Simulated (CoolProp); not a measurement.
The fluid at 414.14 K and 2.16 MPa flows at 0.43 m/s in a round tube of 50 mm bore and 1.5 µm roughness, fully developed (64/Re and Nu = 3.66 if laminar; Colebrook and Gnielinski if turbulent). The same conditions are run with several fluids, on thermodynamics alone (safety and materials aside).

The numbers come from the reference Helmholtz-energy equation of state of each fluid (R134a: Tillner-Roth 1994; R142b: Lemmon 2006; CF4 (R14): Platzer 1990; CH2F2 (R32): Tillner-Roth 1997; R1234ze(E): Thol 2016) in CoolProp. The equations of Platzer and Polt are older, rougher fits.

```
fluid        Reynolds number  Darcy friction factor  pressure drop (Pa/m)  heat-transfer coefficient (W/(m² K))  mass flow (kg/h)
-----------  ---------------  ---------------------  --------------------  ------------------------------------  ----------------
R134a                  93800                      ?                  2.53                                  90.5               226
R142b                 111000                 0.0178                  2.61                                  98.0                 ?
CF4 (R14)              51700                 0.0208                  2.16                                     ?               170
CH2F2 (R32)            41300                 0.0219                  1.44                                  51.8               108
R1234ze(E)                 ?                 0.0180                  2.87                                     ?                 ?
```

Q: What belongs in the gaps?

A: 
- R134a, Darcy friction factor: 0.0184
- R142b, mass flow (kg/h): 242
- CF4 (R14), heat-transfer coefficient (W/(m² K)): 58.9
- R1234ze(E), Reynolds number: 105000
- R1234ze(E), heat-transfer coefficient (W/(m² K)): 106
- R1234ze(E), mass flow (kg/h): 263

Transport values come from each fluid's own correlations; those of R134a, R142b, CF4 (R14), CH2F2 (R32), R1234ze(E) are estimates that may be off by 10 % or more.
